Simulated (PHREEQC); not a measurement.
PHREEQC input (ion-association model, phreeqc.dat):

```
SOLUTION 1
  temp 25
  units mmol/kgw
  pH 7 charge
  K 17
END
```

Output:

```
Initial solution 1.

-----------------------------Solution composition------------------------------

	Elements           Molality       Moles

	K                 1.700e-02   1.700e-02

----------------------------Description of solution----------------------------

                                       pH  =  12.168      Charge balance
                                       pe  =   4.000
    Specific Conductance (µS/cm,  25°C)  = 4222
                        Density (g/cm³)  =   0.99791
                               Volume (L)  =   1.00305
                        Activity of water  =   0.999
                 Ionic strength (mol/kgw)  =   1.700e-02
                       Mass of water (kg)  =   1.000e+00
                 Total alkalinity (eq/kg)  =   1.700e-02
                       Temperature (°C)  =  25.00
                  Electrical balance (eq)  =  -1.249e-16
 Percent error, 100*(Cat-|An|)/(Cat+|An|)  =  -0.00
                               Iterations  =   6
                                  Total H  = 1.110294e+02
                                  Total O  = 5.552322e+01

----------------------------Distribution of species----------------------------

                                               Log       Log       Log    mole V
   Species          Molality    Activity  Molality  Activity     Gamma  cm³/mol

   OH-             1.700e-02   1.488e-02    -1.770    -1.827    -0.058     -4.00
   H+              7.592e-13   6.798e-13   -12.120   -12.168    -0.048      0.00
   H2O             5.551e+01   9.994e-01     1.744    -0.000     0.000     18.07
H(0)          6.518e-36
   H2              3.259e-36   3.272e-36   -35.487   -35.485     0.002     28.61
K             1.700e-02
   K+              1.700e-02   1.489e-02    -1.770    -1.827    -0.058      9.09
O(0)          7.750e-22
   O2              3.875e-22   3.890e-22   -21.412   -21.410     0.002     30.40

------------------------------Saturation indices-------------------------------

  Phase               SI** log IAP   log K(298 K,   1 atm)

  H2(g)           -32.38    -35.49   -3.10  H2
  H2O(g)           -1.50     -0.00    1.50  H2O
  O2(g)           -18.52    -21.41   -2.89  O2

**For a gas, SI = log10(fugacity). Fugacity = pressure * phi / 1 atm.
  For ideal gases, phi = 1.
```

Precipitation was switched off in this run. Species that the database lacks are ignored. Rows of some solids may be left out of the saturation table. The pe isn't typed and stays at its default of 4, so the indices of metals, sulfur and redox gases mean little.
